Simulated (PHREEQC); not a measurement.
Part of a PHREEQC output (ion-association model, phreeqc.dat) (species under 1e-09 mol/kgw left out):

```
Initial solution 1.

-----------------------------Solution composition------------------------------

	Elements           Molality       Moles

	F                 2.704e-02   2.704e-02
	Si                2.900e-06   2.900e-06
	Tma               3.500e-05   3.500e-05

----------------------------Description of solution----------------------------

                                       pH  =   2.395      Charge balance
                                       pe  =   4.000
    Specific Conductance (µS/cm,  25°C)  = 1638
                        Density (g/cm³)  =   0.99730
                               Volume (L)  =   1.00325
                        Activity of water  =   0.999
                 Ionic strength (mol/kgw)  =   4.333e-03
                       Mass of water (kg)  =   1.000e+00
                 Total alkalinity (eq/kg)  =  -2.700e-02
                       Temperature (°C)  =  25.00
                  Electrical balance (eq)  =  -8.297e-17
 Percent error, 100*(Cat-|An|)/(Cat+|An|)  =  -0.00
                               Iterations  =   9
                                  Total H  = 1.110394e+02
                                  Total O  = 5.550622e+01

----------------------------Distribution of species----------------------------

                                               Log       Log       Log    mole V
   Species          Molality    Activity  Molality  Activity     Gamma  cm³/mol

   H+              4.295e-03   4.026e-03    -2.367    -2.395    -0.028      0.00
   H2O             5.551e+01   9.995e-01     1.744    -0.000     0.000     18.07
F             2.704e-02
   HF              2.235e-02   2.237e-02    -1.651    -1.650     0.000     12.50
   F-              3.982e-03   3.706e-03    -2.400    -2.431    -0.031     -1.28
   HF2-            3.416e-04   3.182e-04    -3.467    -3.497    -0.031     22.09
   SiF6-2          2.900e-06   2.194e-06    -5.538    -5.659    -0.121     42.70
Si            2.900e-06
   SiF6-2          2.900e-06   2.194e-06    -5.538    -5.659    -0.121     42.70
Tma           3.500e-05
   Tma+            3.500e-05   3.260e-05    -4.456    -4.487    -0.031     (0)

------------------------------Saturation indices-------------------------------

  Phase               SI** log IAP   log K(298 K,   1 atm)

  Chalcedony       -8.12    -11.67   -3.55  SiO2
  H2(g)           -12.84    -15.94   -3.10  H2
  H2O(g)           -1.50     -0.00    1.50  H2O
  O2(g)           -57.61    -60.50   -2.89  O2
  Quartz           -7.69    -11.67   -3.98  SiO2
  SiO2(a)          -8.96    -11.67   -2.71  SiO2

**For a gas, SI = log10(fugacity). Fugacity = pressure * phi / 1 atm.
  For ideal gases, phi = 1.
```

What share of the F does its main species hold, and what mean charge does dissolved F carry?

HF holds 83 % of the F; over all its species the charge per F is -0.16.

Precipitation was switched off in this run. Complexes and solids missing from the database can't appear. (CH3)4N+ isn't in the database: it is added as a free cation with an ion size of 4 Å. SiF6-2 is the database's only silicon fluoride. Rows of some solids may be left out of the saturation table. The pe isn't typed and stays at its default of 4, so the indices of metals, sulfur and redox gases mean little. The printed conductance leaves out ions that have no diffusion coefficient in the database.
